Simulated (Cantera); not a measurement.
A Cantera script and what it prints.

```python
import numpy as np
import cantera as ct

gas_names = """
    C CCL CCL2 CCL3 CCL4 CH CHCL CHCL3 CH2 CH2CL2 CH3 CH3CL CH4 C2 C2CL2 C2CL4 C2CL6 C2H C2HCL
    C2H2,acetylene C2H2,vinylidene C2H3,vinyl C2H4 C2H5 C2H6 C3 C3H3,propargyl C3H4,allene C3H4,propyne
    C3H4,cyclo- C3H5,allyl C3H6,propylene C3H6,cyclo- C3H7,n-propyl C3H7,i-propyl C3H8 C4 C4H2
    C4H4,1,3-cyclo- C4H6,butadiene C4H6,2-butyne C4H6,cyclo- C4H8,1-butene C4H8,cis2-buten
    C4H8,tr2-butene C4H8,isobutene C4H8,cyclo- C4H9,n-butyl C4H9,i-butyl C4H9,s-butyl C4H9,t-butyl
    C4H10,isobutane C4H10,n-butane C5 C5H6,1,3cyclo- C5H8,cyclo- C5H10,1-pentene C5H10,cyclo-
    C5H11,pentyl C5H11,t-pentyl C5H12,n-pentane C5H12,i-pentane CH3C(CH3)2CH3 C6H2 C6H5,phenyl C6H6
    C6H10,cyclo- C6H12,1-hexene C6H12,cyclo- C6H13,n-hexyl C7H7,benzyl C7H8 C7H14,1-heptene
    C7H15,n-heptyl C7H16,n-heptane C8H8,styrene C8H10,ethylbenz C8H16,1-octene C8H17,n-octyl
    C8H18,isooctane C8H18,n-octane C9H19,n-nonyl C10H8,naphthale C10H21,n-decyl C12H9,o-bipheny
    C12H10,bipheny CL CL2 H HCL H2 Si SiC SiC2 SiC4H12 SiCL SiCL2 SiCL3 SiCL4 SiH SiHCL3 SiH2 SiH2CL2
    SiH3 SiH3CL SiH4 Si2 Si2C Si3
""".split()
cond_names = """
    C(gr) C6H6(L) C7H8(L) C8H18(L),n-octa Si(cr) Si(L) SiC(b)
""".split()


def load(file, names, dense=False):
    # The tables refer to 1 bar. Condensed volumes are neglected.
    table = {s.name: s for s in ct.Species.list_from_file(file)}
    out = []
    for n in names:
        d = dict(table[n].input_data)
        d["thermo"] = dict(d["thermo"], **{"reference-pressure": 1e5})
        if dense:
            d["equation-of-state"] = {"model": "constant-volume", "density": "1e6 g/cm^3"}
        out.append(ct.Species.from_dict(d))
    return out


gas = ct.Solution(thermo="ideal-gas", species=load("nasa_gas.yaml", gas_names))
cond = {s.name: ct.Solution(thermo="fixed-stoichiometry", species=[s], name=s.name)
        for s in load("nasa_condensed.yaml", cond_names, dense=True)}
atoms = {
    'SiH2Cl2': {'Si': 1, 'H': 2, 'CL': 2},
    'C2H4': {'C': 2, 'H': 4},
    'H2': {'H': 2},
}
top_T = {'C(gr)': 4500, 'SiC(b)': 3050}  # K; cautious upper limits of use, not melting points


def equilibrate(T, P, feed):
    n = {}
    for name, mol in feed.items():
        for a, k in atoms[name].items():
            n[a] = n.get(a, 0.0) + k * mol
    gas.TPX = T, P, n
    mass = sum(n.values()) * gas.mean_molecular_weight
    gas.equilibrate("TP")
    valid = [c for c in cond.values() if c.min_temp <= T <= top_T.get(c.name, c.max_temp)]
    mix = ct.Mixture([(gas, mass / gas.mean_molecular_weight)] + [(c, 0.0) for c in valid])
    mix.T, mix.P = T, P
    mix.equilibrate("TP", solver="vcs", rtol=1e-11, max_steps=5000)
    return mix


results = []
T = 2423  # K
P = 100000  # Pa
for m in [1.8, 4.9, 7.9, 11, 14, 17, 20, 23, 26, 29, 32]:
    feed = {'SiH2Cl2': 1, 'C2H4': 0.087, 'H2': m}  # mol
    mix = equilibrate(T, P, feed)
    results.append((T, P, feed, dict(zip(mix.species_names, mix.species_moles))))
    x = sorted(zip(gas.X, gas.species_names), reverse=True)
    print(f"T = {T:g} K  P = {P:g} Pa  n(H2) = {m:g} mol  gas = {mix.phase_moles(0):.4g} mol")
    print("   x: " + "  ".join(f"{s} {v:.3e}" for v, s in x if v > 0.001))
    print("   condensed (mol): " + ("  ".join(f"{mix.phase(i).name} {mix.phase_moles(i):.4g}"
          for i in range(1, mix.n_phases) if mix.phase_moles(i) > 1e-12) or "none"))
```

Output:

```
T = 2423 K  P = 100000 Pa  n(H2) = 1.8 mol  gas = 4.025 mol
   x: H2 6.184e-01  HCL 2.247e-01  SiCL2 1.283e-01  H 1.394e-02  SiCL 4.119e-03  CL 3.605e-03  Si 2.620e-03  SiCL3 2.494e-03
   condensed (mol): Si(L) 0.2674  SiC(b) 0.171
T = 2423 K  P = 100000 Pa  n(H2) = 4.9 mol  gas = 7.168 mol
   x: H2 7.572e-01  HCL 1.624e-01  SiCL2 5.469e-02  H 1.543e-02  SiCL 2.690e-03  Si 2.620e-03  CL 2.354e-03
   condensed (mol): Si(L) 0.3819  SiC(b) 0.168
T = 2423 K  P = 100000 Pa  n(H2) = 7.9 mol  gas = 10.21 mol
   x: H2 8.156e-01  HCL 1.280e-01  SiCL2 3.156e-02  H 1.601e-02  Si 2.620e-03  SiCL 2.043e-03  CL 1.788e-03
   condensed (mol): Si(L) 0.4402  SiC(b) 0.165
T = 2423 K  P = 100000 Pa  n(H2) = 11 mol  gas = 13.35 mol
   x: H2 8.499e-01  HCL 1.053e-01  SiCL2 2.048e-02  H 1.635e-02  Si 2.620e-03  SiCL 1.646e-03  CL 1.441e-03
   condensed (mol): Si(L) 0.4765  SiC(b) 0.1619
T = 2423 K  P = 100000 Pa  n(H2) = 14 mol  gas = 16.38 mol
   x: H2 8.715e-01  HCL 8.996e-02  H 1.655e-02  SiCL2 1.459e-02  Si 2.620e-03  SiCL 1.389e-03  CL 1.216e-03
   condensed (mol): Si(L) 0.4987  SiC(b) 0.159
T = 2423 K  P = 100000 Pa  n(H2) = 17 mol  gas = 19.42 mol
   x: H2 8.867e-01  HCL 7.861e-02  H 1.670e-02  SiCL2 1.095e-02  Si 2.620e-03  SiCL 1.203e-03  CL 1.053e-03
   condensed (mol): Si(L) 0.5129  SiC(b) 0.156
T = 2423 K  P = 100000 Pa  n(H2) = 20 mol  gas = 22.46 mol
   x: H2 8.980e-01  HCL 6.984e-02  H 1.680e-02  SiCL2 8.534e-03  Si 2.620e-03  SiCL 1.062e-03
   condensed (mol): Si(L) 0.5216  SiC(b) 0.153
T = 2423 K  P = 100000 Pa  n(H2) = 23 mol  gas = 25.5 mol
   x: H2 9.068e-01  HCL 6.286e-02  H 1.688e-02  SiCL2 6.846e-03  Si 2.620e-03
   condensed (mol): Si(L) 0.5266  SiC(b) 0.15
T = 2423 K  P = 100000 Pa  n(H2) = 26 mol  gas = 28.53 mol
   x: H2 9.138e-01  HCL 5.716e-02  H 1.695e-02  SiCL2 5.617e-03  Si 2.620e-03
   condensed (mol): Si(L) 0.5287  SiC(b) 0.147
T = 2423 K  P = 100000 Pa  n(H2) = 29 mol  gas = 31.57 mol
   x: H2 9.196e-01  HCL 5.242e-02  H 1.700e-02  SiCL2 4.695e-03  Si 2.620e-03
   condensed (mol): Si(L) 0.5286  SiC(b) 0.144
T = 2423 K  P = 100000 Pa  n(H2) = 32 mol  gas = 34.61 mol
   x: H2 9.244e-01  HCL 4.841e-02  H 1.705e-02  SiCL2 3.984e-03  Si 2.620e-03
   condensed (mol): Si(L) 0.5268  SiC(b) 0.141
```

Equilibrium computed with Cantera from the NASA thermochemical tables; the gas is ideal and each condensed phase is pure. Mutual solubility and eutectic melting of coexisting phases are not modelled. The tables' values for SiCl, SiCl3 are old estimates; treat these amounts as uncertain. Gases not in the tables: Si2H6 and higher silanes.
